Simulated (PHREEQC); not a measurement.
Synthetic water in mg/L, 25 °C, pH 6.9, pe 8.3: Na 2440; K 68.2; Ca 469; Mg 406; Cl 5750; S(6) as SO4 343; Alkalinity as HCO3 9.51; Br 3.75; Ba 2.75; Si as SiO2 90.1.

Valence states are taken as typed.

Model: ion-association model, phreeqc.dat, run in PHREEQC.

- ionic strength = 0.196 mol/kgw
- specific conductance = 16300 µS/cm
- density = 1.004 g/cm³
- charge-balance error = -1.5 %

```
species  molality  activity   log γ
-------  --------  --------  ------
Cl-         0.164     0.117  -0.144
Na+         0.107    0.0800  -0.126
Mg+2       0.0161   0.00554  -0.462
Ca+2       0.0114   0.00369  -0.490
SO4-2     0.00210  0.000620  -0.531
K+        0.00175   0.00125  -0.147
H4SiO4    0.00151   0.00158   0.020
MgSO4    0.000771  0.000806   0.020
```

This is a speciation only: nothing precipitates in the calculation. Examples of supersaturated solids here: Barite, Quartz (slow to form). Others may be too. Species that the database lacks are ignored.
